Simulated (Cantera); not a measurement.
A Cantera script and its output.

```python
import numpy as np
import cantera as ct

gas = ct.Solution("gri30.yaml")
gas.TP = 300, 57000
flame = ct.CounterflowDiffusionFlame(gas, width=0.02)
flame.fuel_inlet.X, flame.fuel_inlet.T = {'C2H4': 1}, 500
flame.oxidizer_inlet.X, flame.oxidizer_inlet.T = {'O2': 0.18, 'N2': 0.82}, 575
flame.set_refine_criteria(ratio=3, slope=0.12, curve=0.24, prune=0.03)
show = ['OH', 'H', 'NO', 'CO', 'C2H2']

rows = []
print(f"{'mdot':>8s}{'a_max':>10s}{'a_mean':>10s}{'Tmax/K':>9s}" + "".join(f"{s:>11s}" for s in show) + "   (peak mole fractions)")
for i, mdot in enumerate([0.14, 0.19, 0.25, 0.32, 0.43, 0.56, 0.74, 0.97]):  # kg/m2/s on the oxidiser side
    flame.oxidizer_inlet.mdot, flame.fuel_inlet.mdot = mdot, 1 * mdot
    flame.solve(loglevel=0, auto=(i == 0))
    if flame.T.max() < max(500, 575) + 100:
        print(f"{mdot:8.3g}  no burning solution found from the previous one")
        break
    dT = np.abs(np.gradient(flame.T, flame.grid))
    rows.append([flame.strain_rate("max"), flame.strain_rate("mean"), flame.T.max(),
                 *(flame.X[gas.species_index(s)].max() for s in show), max(dT[0], dT[-1]) / dT.max()])
    print(f"{mdot:8.3g}{rows[-1][0]:10.1f}{rows[-1][1]:10.1f}{rows[-1][2]:9.1f}" + "".join(f"{x:11.3e}" for x in rows[-1][3:-1]))
```

Output:

```
    mdot     a_max    a_mean   Tmax/K         OH          H         NO         CO       C2H2   (peak mole fractions)
    0.14     214.4      38.6   2066.6  7.066e-03  6.266e-03  3.033e-04  8.168e-02  8.171e-02
    0.19     282.5      52.4   2050.7  6.966e-03  6.551e-03  2.849e-04  8.078e-02  8.112e-02
    0.25     363.1      69.0   2038.6  6.889e-03  6.818e-03  2.678e-04  8.019e-02  8.052e-02
    0.32     454.3      88.3   2024.4  6.762e-03  7.031e-03  2.487e-04  7.968e-02  7.954e-02
    0.43     594.1     118.7   2007.9  6.603e-03  7.281e-03  2.246e-04  7.944e-02  7.831e-02
    0.56     755.1     154.5   1991.7  6.428e-03  7.470e-03  2.010e-04  7.951e-02  7.689e-02
    0.74     970.6     204.2   1971.2  6.180e-03  7.608e-03  1.740e-04  8.001e-02  7.496e-02
    0.97    1236.5     267.7   1947.8  5.882e-03  7.667e-03  1.464e-04  8.110e-02  7.246e-02
```

Detailed kinetics in Cantera: GRI-Mech 3.0 (53 species, 325 reactions). GRI-Mech 3.0 was tuned for natural gas; its chemistry of ethylene as a main component is partial and can be far from experiment. GRI-Mech 3.0 has no aromatics or soot, which form on the fuel side of real flames. The maximum strain rate includes the flame's own expansion and is several times the mean.
